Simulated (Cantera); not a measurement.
Cantera run:

```python
import numpy as np
import cantera as ct

gas_names = """
    N2 CL2
""".split()
cond_names = """
    Li(L) LiCL(s) Li3N(s)
""".split()


def load(file, names, dense=False):
    # The tables refer to 1 bar. Condensed volumes are neglected.
    table = {s.name: s for s in ct.Species.list_from_file(file)}
    out = []
    for n in names:
        d = dict(table[n].input_data)
        d["thermo"] = dict(d["thermo"], **{"reference-pressure": 1e5})
        if dense:
            d["equation-of-state"] = {"model": "constant-volume", "density": "1e6 g/cm^3"}
        out.append(ct.Species.from_dict(d))
    return out


species = {s.name: s for s in load("nasa_gas.yaml", gas_names) + load("nasa_condensed.yaml", cond_names)}
T = 750
g = {n: (s.thermo.h(T) - T * s.thermo.s(T)) / (ct.gas_constant * T * np.log(10)) for n, s in species.items()}
valid = cond_names  # the entries whose range holds T


def stable(la, lb):
    # potentials (over RT ln 10) of the two non-metals from log10 p(N2) and log10 p(CL2) in bar
    mu = {}
    mu["N"] = (g["N2"] + la) / 2
    mu["Cl"] = (g["CL2"] + lb) / 2
    cost = {}
    for n in valid:
        c = species[n].composition
        cost[n] = (g[n] - sum(c.get(e, 0) * m for e, m in mu.items())) / c["Li"]
    return min(cost, key=cost.get)


results = []
for lb in [1, -4.8, -10.6, -16.3, -22.1, -27.9, -33.7, -39.4, -45.2, -51]:
    row = [stable(la, lb) for la in [-23, -22, -20.9, -19.9, -18.8, -17.8, -16.7, -15.7, -14.6, -13.6, -12.5, -11.5, -10.5, -9.4, -8.4, -7.3, -6.3, -5.2, -4.2, -3.1, -2.1, -1, 0]]
    results.append(row)
    print(f"{lb:6.1f}  " + " ".join(f"{valid.index(n):x}" for n in row))
print("key: " + ", ".join(f"{i:x} {n}" for i, n in enumerate(valid)))
```

Result:

```
   1.0  1 1 1 1 1 1 1 1 1 1 1 1 1 1 1 1 1 1 1 1 1 1 1
  -4.8  1 1 1 1 1 1 1 1 1 1 1 1 1 1 1 1 1 1 1 1 1 1 1
 -10.6  1 1 1 1 1 1 1 1 1 1 1 1 1 1 1 1 1 1 1 1 1 1 1
 -16.3  1 1 1 1 1 1 1 1 1 1 1 1 1 1 1 1 1 1 1 1 1 1 1
 -22.1  1 1 1 1 1 1 1 1 1 1 1 1 1 1 1 1 1 1 1 1 1 1 1
 -27.9  1 1 1 1 1 1 1 1 1 1 1 1 1 1 1 1 1 1 1 1 1 1 1
 -33.7  1 1 1 1 1 1 1 1 1 1 1 1 1 1 1 1 1 1 1 1 1 1 1
 -39.4  1 1 1 1 1 1 1 1 1 1 1 1 1 1 1 1 1 1 1 1 1 1 1
 -45.2  1 1 1 1 1 1 1 1 1 1 1 1 1 1 1 1 1 1 1 1 1 1 1
 -51.0  0 0 0 0 0 0 0 0 0 0 0 0 0 0 2 2 2 2 2 2 2 2 2
key: 0 Li(L), 1 LiCL(s), 2 Li3N(s)
```

Source: NASA polynomial tables (part measured, part estimated), evaluated in Cantera.
